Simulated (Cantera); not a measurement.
Predominance diagram of Ti at 1025 K against the partial pressures of O2 and N2 (log10, bar). Cantera with NASA thermochemical tables; ideal gases at 1 bar, condensed phases pure. Candidates: Ti(α), TiN(s), TiO(s), TiO2(rutile), Ti2O3(s), Ti3O5(s), Ti4O7(s). Only these pure phases compete in this equilibrium. TiN, TiO: taken at fixed stoichiometry. Not in the tables: Magnéli phases beyond Ti4O7, Ti2N.

Question: Which phase is stable at these pairs, and which metal-bearing vapour leads over it? (-14.6, -6.3); (-27, -12.7); (-3.7, -19); (-14.6, -14.8); (-9.9, -10.6); (-22.3, -8.4); (-25.4, -10.6)

Answer: 
```csv
log p(O2),log p(N2),phase,chief vapour,log p (bar)
-14.6,-6.3,TiO2(rutile),TiO2,-22.0
-27,-12.7,TiO2(rutile),TiO2,-22.0
-3.7,-19,TiO2(rutile),TiO2,-22.0
-14.6,-14.8,TiO2(rutile),TiO2,-22.0
-9.9,-10.6,TiO2(rutile),TiO2,-22.0
-22.3,-8.4,TiO2(rutile),TiO2,-22.0
-25.4,-10.6,TiO2(rutile),TiO2,-22.0
```
